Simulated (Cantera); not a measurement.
A perfectly stirred reactor is fed with 31.9 % CH4, 63.9 % CO2, 4.15 % N2, at 68000 Pa; it is held at 2223 K, and followed from long to short residence time.

Model: GRI-Mech 3.0 (53 species, 325 reactions), integrated in Cantera.

x: mole fraction; the columns are a selection and need not sum to one.

| τ (s) | x CH4 | x CO2 | x H2O | x H2 | x CO |
|---|---|---|---|---|---|
| 1.0 | 5.48e-5 | 0.0554 | 0.139 | 0.248 | 0.528 |
| 0.31 | 0.000206 | 0.0556 | 0.139 | 0.248 | 0.528 |
| 0.093 | ? | 0.0564 | 0.140 | 0.247 | 0.527 |
| 0.028 | 0.00208 | 0.0596 | 0.142 | 0.242 | 0.523 |
| 0.0085 | ? | ? | 0.152 | 0.226 | 0.506 |
| 0.0026 | 0.0104 | 0.106 | 0.174 | 0.193 | 0.456 |
| 0.00078 | 0.0222 | 0.185 | 0.184 | 0.160 | 0.354 |

Task: Fill in the missing entries.

Result: 
- 0.093, x CH4: 0.000715
- 0.0085, x CH4: 0.00502
- 0.0085, x CO2: 0.0714
